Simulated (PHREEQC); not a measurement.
## Brine (model solution)

Solution (17 °C): 1.1 mol/kgw NaCl and 0.07 mol/kgw MgSO4. Closed to the air; pH follows from the charge balance.

All values are PHREEQC results (Pitzer model, pitzer.dat), not measurements.

Q: Give the saturation index SI = log(IAP/K) of Mirabilite (Na2SO4:10H2O), Hexahydrite (MgSO4:6H2O), Kieserite (MgSO4:H2O), before anything precipitates. Which could form?

A: Mirabilite -1.24; Hexahydrite -2.73; Kieserite -4.05. All of them are undersaturated.

A positive SI says that a solid can form, not how fast.
